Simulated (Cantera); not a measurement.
A perfectly stirred reactor is fed with 0.564 % C2H6, 0.564 % O2, 98.9 % N2, at 2630 Torr; it is held at 1225 K, and followed from long to short residence time.

Cantera simulation using GRI-Mech 3.0 (53 species, 325 reactions); the numbers are that mechanism's predictions, not measurements.

### Question
Predict: x(C2H6) at τ = 0.680 s; x(O2) at τ = 0.680 s; x(HCN) at τ = 0.680 s; x(CO2) at τ = 0.680 s; x(C2H6) at τ = 41.0 ms; x(O2) at τ = 41.0 ms; x(HCN) at τ = 41.0 ms; x(CO2) at τ = 41.0 ms.

### Answer
```json
{
  "x(C2H6) at τ = 0.680 s": "9.03e-5",
  "x(O2) at τ = 0.680 s": "0.000331",
  "x(HCN) at τ = 0.680 s": "9.33e-9",
  "x(CO2) at τ = 0.680 s": "0.000602",
  "x(C2H6) at τ = 41.0 ms": "0.000419",
  "x(O2) at τ = 41.0 ms": "0.00128",
  "x(HCN) at τ = 41.0 ms": "8.30e-9",
  "x(CO2) at τ = 41.0 ms": "0.000320"
}
```
